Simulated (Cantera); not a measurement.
What does this Cantera script print?

```python
import numpy as np
import cantera as ct

gas = ct.Solution("gri30.yaml")
gas.TPX = 475, 120000, {'C3H8': 1, 'O2': 6.33, 'N2': 23.8, 'H2O': 5.6}
flame = ct.FreeFlame(gas, width=0.035)
flame.set_refine_criteria(ratio=3, slope=0.08, curve=0.16)
flame.transport_model = "mixture-averaged"
flame.solve(loglevel=0, auto=True)
flame.transport_model = "multicomponent"
flame.soret_enabled = True
flame.solve(loglevel=0, refine_grid=True)
z, T = flame.grid, flame.T
thick = (T[-1] - T[0]) / np.gradient(T, z).max()
show = ['C3H8', 'O2', 'H2O', 'H2O2', 'HCO', 'CH2O']
print(f"laminar burning velocity  {flame.velocity[0] * 100:.3f} cm/s")
print(f"burnt temperature         {T[-1]:.1f} K")
print(f"thermal thickness         {thick * 1e3:.4f} mm")
print(f"grid points               {len(z)}")
z0 = z[flame.heat_release_rate.argmax()]
print(f"{'z/mm':>9s}{'T/K':>9s}{'u/(m/s)':>9s}" + "".join(f"{s:>11s}" for s in show))
rows = []
for k in (-3, -2, -1.5, -1, -0.5, -0.25, 0, 0.25, 0.5, 1, 2, 4, 8):
    zz = z0 + k * thick
    rows.append([k * thick, np.interp(zz, z, T), np.interp(zz, z, flame.velocity),
                 *(np.interp(zz, z, flame.X[gas.species_index(s)]) for s in show)])
    print(f"{rows[-1][0] * 1e3:9.3f}{rows[-1][1]:9.1f}{rows[-1][2]:9.3f}" + "".join(f"{x:11.3e}" for x in rows[-1][3:]))
```

Output:

```
laminar burning velocity  44.277 cm/s
burnt temperature         1916.8 K
thermal thickness         0.4620 mm
grid points               131
     z/mm      T/K  u/(m/s)       C3H8         O2        H2O       H2O2        HCO       CH2O
   -1.386    475.3    0.443  2.722e-02  1.723e-01  1.524e-01  4.032e-08 -4.916e-18  2.229e-07
   -0.924    478.1    0.446  2.723e-02  1.720e-01  1.524e-01  4.839e-07  7.044e-16  3.858e-06
   -0.693    487.7    0.456  2.727e-02  1.713e-01  1.528e-01  2.016e-06  1.101e-13  2.088e-05
   -0.462    542.4    0.508  2.727e-02  1.671e-01  1.556e-01  1.042e-05  5.408e-11  1.641e-04
   -0.231    834.5    0.792  2.181e-02  1.406e-01  1.752e-01  4.015e-05  6.660e-08  1.101e-03
   -0.115   1147.6    1.108  9.695e-03  1.085e-01  1.995e-01  4.246e-05  2.855e-06  1.400e-03
    0.000   1476.2    1.445  3.884e-04  7.128e-02  2.261e-01  4.491e-06  1.987e-05  4.691e-04
    0.115   1630.7    1.592  2.539e-07  5.179e-02  2.370e-01  1.148e-06  3.256e-06  3.258e-05
    0.231   1699.9    1.651  5.681e-11  4.479e-02  2.399e-01  9.231e-07  1.505e-07  1.303e-06
    0.462   1778.3    1.717  9.523e-16  3.961e-02  2.433e-01  6.168e-07  6.529e-09  3.696e-09
    0.924   1846.8    1.777 -4.666e-16  3.632e-02  2.481e-01  3.645e-07  1.099e-09  4.593e-12
    1.848   1889.6    1.814  1.151e-16  3.464e-02  2.518e-01  1.992e-07  1.291e-10  8.175e-13
    3.696   1909.2    1.831 -2.710e-17  3.403e-02  2.536e-01  1.095e-07  1.220e-11  1.278e-13
```

Detailed kinetics in Cantera: GRI-Mech 3.0 (53 species, 325 reactions). GRI-Mech 3.0 was tuned for natural gas; its chemistry of propane as a main component is partial and can be far from experiment. Burning velocities carry a grid error of a few per cent, more on coarse grids.
